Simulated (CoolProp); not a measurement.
A single-stage vapour-compression cycle with the fluid: evaporating at 315.15 K (dew point), condensing at 353.15 K (bubble point), superheat 0 K, subcooling 8 K, compressor efficiency 0.6, no pressure losses. The same conditions are run with several fluids, on thermodynamics alone (safety and materials aside).

Computed with CoolProp (reference Helmholtz-energy equation of state of each fluid (isopentane: Lemmon 2006; dimethyl carbonate: Zhou 2011; hexamethyldisiloxane (MM): Thol 2016; n-hexane: Thol 2019; dimethyl ether: Wu 2011; trans-2-butene: Lemmon 2005)).

Rank isopentane, dimethyl carbonate, hexamethyldisiloxane (MM), n-hexane, dimethyl ether, trans-2-butene by cooling COP, highest first.

dimethyl carbonate (4.67), n-hexane (4.50), isopentane (4.40), trans-2-butene (4.37), hexamethyldisiloxane (MM) (4.33), dimethyl ether (4.23)

```json
[
 {"fluid": "isopentane", "pressure ratio": "2.84", "discharge temperature (K)": "353.1", "refrigerating effect (kJ/kg)": "258", "volumetric capacity (kJ/m³)": "1220"},
 {"fluid": "dimethyl carbonate", "pressure ratio": "4.42", "discharge temperature (K)": "374.1", "refrigerating effect (kJ/kg)": "351", "volumetric capacity (kJ/m³)": "200"},
 {"fluid": "hexamethyldisiloxane (MM)", "pressure ratio": "4.30", "discharge temperature (K)": "353.1", "refrigerating effect (kJ/kg)": "162", "volumetric capacity (kJ/m³)": "127"},
 {"fluid": "n-hexane", "pressure ratio": "3.54", "discharge temperature (K)": "353.2", "refrigerating effect (kJ/kg)": "282", "volumetric capacity (kJ/m³)": "383"},
 {"fluid": "dimethyl ether", "pressure ratio": "2.38", "discharge temperature (K)": "371.9", "refrigerating effect (kJ/kg)": "294", "volumetric capacity (kJ/m³)": "5760"},
 {"fluid": "trans-2-butene", "pressure ratio": "2.56", "discharge temperature (K)": "362.3", "refrigerating effect (kJ/kg)": "287", "volumetric capacity (kJ/m³)": "2660"}
]
```

The compression ends wet for: isopentane; hexamethyldisiloxane (MM); n-hexane.
